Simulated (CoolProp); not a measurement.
The fluid at 335.88 K and 0.0118 MPa is compressed adiabatically to 0.0639 MPa with isentropic efficiency 1. The same conditions are run with several fluids, on thermodynamics alone (safety and materials aside).

The numbers come from the reference Helmholtz-energy equation of state of each fluid (dimethyl carbonate: Zhou 2011; cyclopropane: Polt 1992; R134a: Tillner-Roth 1994; R1234ze(Z): Akasaka 2019; oxygen: Schmidt 1985) in CoolProp. The equations of Platzer and Polt are older, rougher fits.

```csv
fluid,work (kJ/kg),final temperature (K),final density (kg/m³)
dimethyl carbonate,55.2,378.4,[?]
cyclopropane,[?],409.6,0.792
R134a,49.7,389.0,2.03
R1234ze(Z),44.0,[?],2.31
oxygen,188,[?],0.461
```

Question: Some entries are withheld; supply them.

Answer: 
- dimethyl carbonate, final density (kg/m³): 1.86
- cyclopropane, work (kJ/kg): 124
- R1234ze(Z), final temperature (K): 383.6
- oxygen, final temperature (K): 533.2

Above 300 K oxygen's equation is extrapolated.
